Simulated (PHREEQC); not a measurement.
Geothermal or formation water

Model water analysis in mg/L, 45 °C, pH 7.05, pe 1.2:

```json
[
 {"constituent": "Na", "mg/L": "5220"},
 {"constituent": "K", "mg/L": "4.53"},
 {"constituent": "Ca", "mg/L": "50"},
 {"constituent": "Mg", "mg/L": "823"},
 {"constituent": "Cl", "mg/L": "9380"},
 {"constituent": "S(6) as SO4", "mg/L": "1530"},
 {"constituent": "Alkalinity as HCO3", "mg/L": "152"},
 {"constituent": "Zn", "mg/L": "597"},
 {"constituent": "Li", "mg/L": "24.6"},
 {"constituent": "Sr", "mg/L": "8.75"},
 {"constituent": "Mn(2)", "mg/L": "298"}
]
```

Valence states are taken as typed.

The numbers come from PHREEQC with the ion-association model, wateq4f.dat.

Task: Give the saturation index SI = log(IAP/K) of Halite (NaCl), Nahcolite (NaHCO3), Rhodochrosite (MnCO3), Goslarite (ZnSO4:7H2O), before anything precipitates. Which could form?

Result: Halite -3.17; Nahcolite -3.46; Rhodochrosite +2.01; Goslarite -3.83. Supersaturated: Rhodochrosite. (pH 7.05.)

At this temperature some constants are extrapolated from 25 °C, and those without enthalpy data are left unchanged.

A positive SI says that a solid can form, not how fast.
